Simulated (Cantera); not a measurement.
## Ignition delay

Mixture: 12.3 % C₂H₄, 18.4 % O₂, 69.3 % N₂, equivalence ratio 2.0, at 1.00 bar, adiabatic and at constant pressure. Ignition delay is the time to a rise of 400 K.

Cantera simulation using GRI-Mech 3.0 (53 species, 325 reactions); the numbers are that mechanism's predictions, not measurements. GRI-Mech 3.0 was tuned for natural gas; its chemistry of ethylene as a main component is partial and can be far from experiment.

```csv
T0 (K),delay (ms)
1098,11.4
1148,2.29
1198,0.607
1248,0.212
1298,0.105
1348,0.0658
1398,0.0462
1448,0.0348
```

```yaml
apparent activation energy between 1348 and 1448 K: 100 kJ/mol
```
